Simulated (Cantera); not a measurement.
A perfectly stirred reactor is fed with 1.18 % C2H4, 0.697 % O2, 98.1 % N2, equivalence ratio 5.1, at 870000 Pa; it is held at 1275 K, and followed from long to short residence time.

Model: GRI-Mech 3.0 (53 species, 325 reactions), integrated in Cantera. GRI-Mech 3.0 was tuned for natural gas; its chemistry of ethylene as a main component is partial and can be far from experiment. GRI-Mech 3.0 stops at C3 and has no aromatics, soot or wall deposition, so with more carbon than oxygen in the feed, carbon stays in small species such as C2H2 where larger ones or solid carbon would form.

x: mole fraction; the columns are a selection and need not sum to one.

```csv
τ (s),x C2H4,x O2,x NO,x OH,x CH2O,x C2H6
16,0.00123,2.77e-5,3.69e-11,2.99e-10,1.16e-6,9.24e-6
6.8,0.00134,4.40e-5,5.86e-11,4.86e-10,1.90e-6,1.19e-5
2.9,0.00147,6.88e-5,8.96e-11,8.37e-10,3.08e-6,1.56e-5
1.3,0.00163,0.000103,1.31e-10,1.48e-9,4.80e-6,2.03e-5
0.55,[?],[?],1.93e-10,[?],[?],[?]
0.24,0.00221,0.000230,2.84e-10,5.83e-9,1.19e-5,3.64e-5
0.10,0.00267,0.000341,4.32e-10,1.27e-8,1.88e-5,4.94e-5
0.045,0.00321,0.000486,6.42e-10,2.67e-8,2.85e-5,6.50e-5
0.019,[?],[?],9.86e-10,[?],[?],[?]
0.0084,0.00468,0.00103,1.45e-9,1.28e-7,6.62e-5,0.000111
0.0037,0.00551,0.00149,2.02e-9,2.68e-7,9.71e-5,0.000137
```

Task: Complete the blanks.

Result: 
- 0.55, x C2H4: 0.00188
- 0.55, x O2: 0.000156
- 0.55, x OH: 2.90e-9
- 0.55, x CH2O: 7.66e-6
- 0.55, x C2H6: 2.73e-5
- 0.019, x C2H4: 0.00391
- 0.019, x O2: 0.000714
- 0.019, x OH: 5.98e-8
- 0.019, x CH2O: 4.42e-5
- 0.019, x C2H6: 8.65e-5
